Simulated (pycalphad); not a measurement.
## Invariant reactions of Si-Zr

Computed with pycalphad from the COST 507 light-alloy database (1999), at 1 atm. The data set is of 1999 and partly superseded. Diffusion is slow at the low end, where real alloys seldom reach equilibrium.

```json
[
 {"type": "peritectic", "reaction on cooling": "SI4ZR5 + liquid → SI2ZR3", "T (K)": "2491.5", "Zr in phase 1 (wt.%)": "80.2", "Zr in phase 2 (wt.%)": "83.0", "Zr in phase 3 (wt.%)": "84.6"},
 {"type": "peritectic", "reaction on cooling": "liquid + SI4ZR5 → SIZR", "T (K)": "2477.0", "Zr in phase 1 (wt.%)": "73.7", "Zr in phase 2 (wt.%)": "76.5", "Zr in phase 3 (wt.%)": "80.2"},
 {"type": "peritectic", "reaction on cooling": "SI2ZR3 + liquid → SI3ZR5", "T (K)": "2455.4", "Zr in phase 1 (wt.%)": "83.0", "Zr in phase 2 (wt.%)": "84.4", "Zr in phase 3 (wt.%)": "87.2"},
 {"type": "peritectic", "reaction on cooling": "SI3ZR5 + liquid → SIZR2", "T (K)": "2200.2", "Zr in phase 1 (wt.%)": "84.4", "Zr in phase 2 (wt.%)": "86.7", "Zr in phase 3 (wt.%)": "93.0"},
 {"type": "eutectoid", "reaction on cooling": "SI3ZR5 → SI2ZR3 + SIZR2", "T (K)": "2025.2", "Zr in phase 1 (wt.%)": "83.0", "Zr in phase 2 (wt.%)": "84.4", "Zr in phase 3 (wt.%)": "86.7"},
 {"type": "peritectic", "reaction on cooling": "SIZR2 + liquid → SIZR3", "T (K)": "1927.5", "Zr in phase 1 (wt.%)": "86.7", "Zr in phase 2 (wt.%)": "90.7", "Zr in phase 3 (wt.%)": "96.2"},
 {"type": "peritectic", "reaction on cooling": "liquid + SIZR → SI2ZR", "T (K)": "1900.3", "Zr in phase 1 (wt.%)": "40.0", "Zr in phase 2 (wt.%)": "61.9", "Zr in phase 3 (wt.%)": "76.5"},
 {"type": "eutectic", "reaction on cooling": "liquid → SIZR3 + bcc", "T (K)": "1814.2", "Zr in phase 1 (wt.%)": "90.7", "Zr in phase 2 (wt.%)": "97.3", "Zr in phase 3 (wt.%)": ">99.99"},
 {"type": "eutectic", "reaction on cooling": "liquid → diamond (Si) + SI2ZR", "T (K)": "1634.6", "Zr in phase 1 (wt.%)": "none", "Zr in phase 2 (wt.%)": "20.5", "Zr in phase 3 (wt.%)": "61.9"}
]
```

Phases 1 to 3 are ordered by rising Zr content. The map covers 500 K to 2800 K; reactions that its mapper missed or could not classify are not listed.

Database names, with the compositions (at.%) that they take in these runs: SI4ZR5: Zr 56 Si 44; SIZR: Si 50 Zr 50; SI2ZR3: Zr 60 Si 40; SI3ZR5: Zr 62 Si 38; SIZR2: Zr 67 Si 33; SIZR3: Zr 75 Si 25; SI2ZR: Si 67 Zr 33. An entry "none" or "no" means that the model of the phase leaves that element out.
